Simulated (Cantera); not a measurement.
Charge: 1 mol CCl4, 0.11 mol CH4, 0.043 mol Si, at 1825 K and 0.0133 bar.

Cantera equilibrium calculation (NASA polynomials, part measured and part estimated; ideal gas, pure solids and liquids). Candidate condensed phases: C, C6H6, C7H8, C8H18, Si, SiC; 109 gas species. The tables' values for SiCl3 are old estimates; treat these amounts as uncertain. Kinetics and transport are ignored.

Q: What is the equilibrium state?

A: 
```
Quantity                             Result
--------------------------------  ---------
x(Cl)                                 0.799
x(HCl)                                0.121
x(Cl2)                               0.0676
x(SiCl4)                             0.0113
x(SiCl3)                           0.000511
x(SiCl2)                            3.56e-5
x(C2Cl2)                            1.30e-5
x(H)                                1.68e-6
n(C(graphite))                     1.11 mol
gas amount                        3.628 mol
log10 activity of Si(l) (absent)      -9.80
```
